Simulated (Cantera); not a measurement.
An isothermal, constant-pressure homogeneous reactor starts with 1.28 % C2H4, 0.481 % O2, 98.2 % N2, equivalence ratio 8.0, at 1598 K and 1900000 Pa.

Computed with Cantera and GRI-Mech 3.0 (53 species, 325 reactions). GRI-Mech 3.0 was tuned for natural gas; its chemistry of ethylene as a main component is partial and can be far from experiment. GRI-Mech 3.0 stops at C3 and has no aromatics, soot or wall deposition, so with more carbon than oxygen in the feed, carbon stays in small species such as C2H2 where larger ones or solid carbon would form. The pressure lies above the range GRI-Mech 3.0 was tuned for (to about 10 atm).

x: mole fraction; the columns are a selection and need not sum to one.

```json
[
 {"t (s)": "2.00e-6", "x C2H4": "0.0128", "x O2": "0.00481", "x HCO": "1.54e-9", "x CH2": "4.89e-11", "x H2O2": "<1e-12"},
 {"t (s)": "5.52e-6", "x C2H4": "0.0127", "x O2": "0.00480", "x HCO": "6.29e-8", "x CH2": "4.30e-9", "x H2O2": "5.33e-10"},
 {"t (s)": "1.53e-5", "x C2H4": "0.00873", "x O2": "0.00321", "x HCO": "1.21e-6", "x CH2": "4.25e-6", "x H2O2": "1.03e-7"},
 {"t (s)": "4.21e-5", "x C2H4": "[?]", "x O2": "[?]", "x HCO": "[?]", "x CH2": "[?]", "x H2O2": "[?]"},
 {"t (s)": "0.000116", "x C2H4": "0.00283", "x O2": "0.000796", "x HCO": "2.45e-8", "x CH2": "5.32e-7", "x H2O2": "6.97e-9"},
 {"t (s)": "0.000321", "x C2H4": "0.00131", "x O2": "0.000386", "x HCO": "4.40e-9", "x CH2": "1.50e-7", "x H2O2": "2.45e-9"},
 {"t (s)": "0.000887", "x C2H4": "[?]", "x O2": "[?]", "x HCO": "9.86e-10", "x CH2": "[?]", "x H2O2": "7.61e-10"},
 {"t (s)": "0.00245", "x C2H4": "0.000244", "x O2": "7.28e-5", "x HCO": "3.53e-10", "x CH2": "7.51e-9", "x H2O2": "2.03e-10"},
 {"t (s)": "0.00676", "x C2H4": "0.000195", "x O2": "1.59e-5", "x HCO": "2.00e-10", "x CH2": "1.85e-9", "x H2O2": "3.42e-11"},
 {"t (s)": "0.0187", "x C2H4": "0.000195", "x O2": "5.27e-7", "x HCO": "1.71e-10", "x CH2": "7.71e-10", "x H2O2": "1.06e-12"},
 {"t (s)": "0.0516", "x C2H4": "0.000200", "x O2": "5.13e-11", "x HCO": "1.73e-10", "x CH2": "6.87e-10", "x H2O2": "<1e-12"},
 {"t (s)": "0.142", "x C2H4": "0.000208", "x O2": "<1e-12", "x HCO": "1.81e-10", "x CH2": "5.97e-10", "x H2O2": "<1e-12"},
 {"t (s)": "0.393", "x C2H4": "0.000219", "x O2": "<1e-12", "x HCO": "1.99e-10", "x CH2": "4.81e-10", "x H2O2": "<1e-12"},
 {"t (s)": "1.09", "x C2H4": "0.000227", "x O2": "<1e-12", "x HCO": "2.30e-10", "x CH2": "3.59e-10", "x H2O2": "<1e-12"},
 {"t (s)": "3.00", "x C2H4": "0.000234", "x O2": "<1e-12", "x HCO": "2.74e-10", "x CH2": "2.43e-10", "x H2O2": "<1e-12"}
]
```

### Question
Some entries are withheld; supply them.

### Answer

- 4.21e-5, x C2H4: 0.00505
- 4.21e-5, x O2: 0.00158
- 4.21e-5, x HCO: 1.47e-7
- 4.21e-5, x CH2: 1.51e-6
- 4.21e-5, x H2O2: 2.09e-8
- 0.000887, x C2H4: 0.000520
- 0.000887, x O2: 0.000182
- 0.000887, x CH2: 3.25e-8
